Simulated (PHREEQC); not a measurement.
Predominance of As at 10 °C: total As 9e-05 mol/kgw, in an inert sodium salt; pH is set by adding NaOH or an inert acid, and the ionic strength runs from 0.10 to 0.23 mol/kgw over the map. No CO2 enters from the air. The second axis is pe, inside the stability field of water, with full redox equilibrium. Only these solids could form: Arsenolite, As_native.  Each point names the form that holds most of the As.

Model: ion-association model, wateq4f.dat, run in PHREEQC.

Task: At pe = -2, how does the predominant form change with pH (grid from 3 to 13, step 1)?

Result: As_native (solid) at pH 3 to 5; H3AsO3 (aq) at pH 6 to 8; HAsO4-2 at pH 9 to 11; AsO4-3 at pH 12 to 13.

Task: At pe = 18, how does the predominant form change with pH (grid from 1 to 3, step 1)?

Result: H3AsO4 (aq) at pH 1 to 2; H2AsO4- at pH 3.

Phases and species missing from the database can't appear, and slow reactions may keep a real system off this map. Away from 25 °C the constants follow the database's enthalpies or fits; those with neither stay at their 25 °C values.
